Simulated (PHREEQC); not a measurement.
Part of a PHREEQC output (ion-association model, wateq4f.dat) (species under 1e-09 mol/kgw left out):

```
Initial solution 1.

-----------------------------Solution composition------------------------------

	Elements           Molality       Moles

	Cu(2)             8.000e-04   8.000e-04
	Fe(3)             1.640e-03   1.640e-03
	S(6)              3.133e-01   3.133e-01

----------------------------Description of solution----------------------------

                                       pH  =   0.575      Charge balance
                                       pe  =   4.000
                        Activity of water  =   0.989
                 Ionic strength (mol/kgw)  =   3.838e-01
                       Mass of water (kg)  =   1.000e+00
                 Total alkalinity (eq/kg)  =  -6.233e-01
                       Temperature (°C)  =  20.00
                  Electrical balance (eq)  =  -1.110e-16
 Percent error, 100*(Cat-|An|)/(Cat+|An|)  =  -0.00
                               Iterations  =  17
                                  Total H  = 1.116324e+02
                                  Total O  = 5.675926e+01

----------------------------Distribution of species----------------------------

                                               Log       Log       Log    mole V
   Species          Molality    Activity  Molality  Activity     Gamma  cm³/mol

   H+              3.431e-01   2.658e-01    -0.465    -0.575    -0.111      0.00
   H2O             5.551e+01   9.888e-01     1.744    -0.005     0.000     18.05
Cu(2)         8.000e-04
   Cu+2            5.712e-04   1.555e-04    -3.243    -3.808    -0.565     (0)
   CuSO4           2.288e-04   2.499e-04    -3.641    -3.602     0.038     (0)
Fe(3)         1.640e-03
   FeHSO4+2        9.527e-04   2.742e-04    -3.021    -3.562    -0.541     (0)
   FeSO4+          5.479e-04   3.830e-04    -3.261    -3.417    -0.155     (0)
   Fe(SO4)2-       9.142e-05   6.696e-05    -4.039    -4.174    -0.135     (0)
   Fe+3            4.768e-05   4.796e-06    -4.322    -5.319    -0.997     (0)
   FeOH+2          3.576e-07   8.539e-08    -6.447    -7.069    -0.622     (0)
S(6)          3.133e-01
   HSO4-           2.760e-01   1.893e-01    -0.559    -0.723    -0.164     (0)
   SO4-2           3.536e-02   8.151e-03    -1.451    -2.089    -0.637     (0)
   FeHSO4+2        9.527e-04   2.742e-04    -3.021    -3.562    -0.541     (0)
   FeSO4+          5.479e-04   3.830e-04    -3.261    -3.417    -0.155     (0)
   CuSO4           2.288e-04   2.499e-04    -3.641    -3.602     0.038     (0)
   Fe(SO4)2-       9.142e-05   6.696e-05    -4.039    -4.174    -0.135     (0)

------------------------------Saturation indices-------------------------------

  Phase               SI** log IAP   log K(293 K,   1 atm)

  Antlerite       -19.52    -11.23    8.29  Cu3(OH)4SO4
  Brochantite     -29.24    -13.90   15.34  Cu4(OH)6SO4
  Chalcanthite     -3.26     -5.92   -2.66  CuSO4:5H2O
  Cu(OH)2         -11.50     -2.67    8.83  Cu(OH)2
  CuOCuSO4        -20.53     -8.56   11.97  CuO:CuSO4
  CuSO4            -9.13     -5.90    3.24  CuSO4
  Fe(OH)3(a)       -8.50     -3.61    4.89  Fe(OH)3
  Goethite         -2.78     -3.60   -0.82  FeOOH
  H2(g)            -9.15    -12.28   -3.13  H2
  H2O(g)           -1.65     -0.00    1.64  H2O
  Hematite         -3.58     -7.20   -3.62  Fe2O3
  JarositeH       -12.59    -17.29   -4.70  (H3O)Fe3(SO4)2(OH)6
  Langite         -31.19    -13.90   17.29  Cu4(OH)6SO4:H2O
  Maghemite       -13.59     -7.20    6.39  Fe2O3
  O2(g)           -66.62    -69.47   -2.85  O2
  Tenorite        -10.47     -2.66    7.81  CuO

**For a gas, SI = log10(fugacity). Fugacity = pressure * phi / 1 atm.
  For ideal gases, phi = 1.
```

Q: What share of the S does its main species hold, and what mean charge does dissolved S carry?

A: HSO4- holds 88 % of the S; over all its species the charge per S is -1.10.

No solid was allowed to form. Rows of some solids may be left out of the saturation table. The pe isn't typed and stays at its default of 4, so the indices of metals, sulfur and redox gases mean little.
